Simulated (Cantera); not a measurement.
Cantera with NASA thermochemical tables; ideal gases at 1 bar, condensed phases pure. Values are per mole of reaction as written; species without (g) are pure solids or liquids, kept so even where they would boil at 1 bar. NbO: taken at fixed stoichiometry.

**Question.** Between 300 and 1875 K, where is each reaction favourable under standard conditions?
- NbO + NO2(g) ⇌ NO(g) + NbO2

**Answer.** 
- NbO + NO2(g) ⇌ NO(g) + NbO2: ΔG° is -312 kJ at 300 K and -301 kJ at 1875 K; it stays negative (K > 1). ΔH° is -299 kJ and ΔS° 1 J/K at 1875 K.
